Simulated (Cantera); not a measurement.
A perfectly stirred reactor is fed with 3.14 % C2H6, 20.3 % O2, 76.5 % N2, at 1.00 bar; it is adiabatic with a 350 K inlet, and is followed from long to short residence time, starting on the burning branch (τ in s: 0.14, 0.06, 0.026, 0.011, 0.0047, 0.002, 0.00087, 0.00037, 0.00016, 6.9e-05, 2.9e-05).

Cantera simulation using GRI-Mech 3.0 (53 species, 325 reactions); the numbers are that mechanism's predictions, not measurements.

### Question
Predict: blow-out, bracketed by the residence times tried; x(C2H6) at τ = 0.140 s; x(O2) at τ = 0.140 s; x(C2H4) at τ = 0.140 s; x(CO) at τ = 0.140 s; x(OH) at τ = 0.140 s; x(C2H6) at τ = 2.00 ms; x(O2) at τ = 2.00 ms; x(C2H4) at τ = 2.00 ms; x(CO) at τ = 2.00 ms; x(OH) at τ = 2.00 ms.

### Answer
| Property | Result |
|---|---|
| blow-out, bracketed by the residence times tried | burning at 0.870 ms, out at 0.370 ms |
| x(C2H6) at τ = 0.140 s | 1.88e-6 |
| x(O2) at τ = 0.140 s | 0.0920 |
| x(C2H4) at τ = 0.140 s | 5.48e-6 |
| x(CO) at τ = 0.140 s | 0.000311 |
| x(OH) at τ = 0.140 s | 0.000725 |
| x(C2H6) at τ = 2.00 ms | 3.45e-5 |
| x(O2) at τ = 2.00 ms | 0.0941 |
| x(C2H4) at τ = 2.00 ms | 3.26e-5 |
| x(CO) at τ = 2.00 ms | 0.00541 |
| x(OH) at τ = 2.00 ms | 0.00200 |
